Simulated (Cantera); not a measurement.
A perfectly stirred reactor is fed with 2.29 % C2H4, 2.10 % O2, 95.6 % N2, at 1.90 bar; it is held at 1225 K, and followed from long to short residence time.

Computed with Cantera and GRI-Mech 3.0 (53 species, 325 reactions). GRI-Mech 3.0 was tuned for natural gas; its chemistry of ethylene as a main component is partial and can be far from experiment. The temperature is held fixed by assumption; the heat of reaction is taken as removed at once.

x: mole fraction; the columns are a selection and need not sum to one.

```
τ (s)   x C2H4      x O2    x HCO      x H     x OH
------  ------  --------  -------  -------  -------
0.49         ?  0.000781  8.69e-9  2.00e-6  2.52e-8
0.31         ?  0.000954  1.34e-8  2.46e-6  3.75e-8
0.19         ?   0.00118  2.13e-8  3.04e-6  5.79e-8
0.12         ?   0.00145  3.28e-8  3.71e-6  8.78e-8
0.072        ?   0.00181  5.29e-8  4.60e-6  1.41e-7
0.045        ?   0.00222  8.16e-8  5.58e-6  2.18e-7
0.028        ?   0.00273  1.25e-7  6.77e-6  3.39e-7
0.017        ?   0.00337  1.95e-7  8.27e-6  5.40e-7
0.011        ?   0.00403  2.83e-7  9.85e-6  8.07e-7
0.0066       ?   0.00491  4.30e-7  1.21e-5  1.28e-6
0.0041       ?   0.00584  6.27e-7  1.47e-5  1.95e-6
```

Problem. Fill in the missing entries.

Solution. 
- 0.49, x C2H4: 0.00297
- 0.31, x C2H4: 0.00333
- 0.19, x C2H4: 0.00379
- 0.12, x C2H4: 0.00429
- 0.072, x C2H4: 0.00492
- 0.045, x C2H4: 0.00557
- 0.028, x C2H4: 0.00630
- 0.017, x C2H4: 0.00713
- 0.011, x C2H4: 0.00790
- 0.0066, x C2H4: 0.00885
- 0.0041, x C2H4: 0.00977
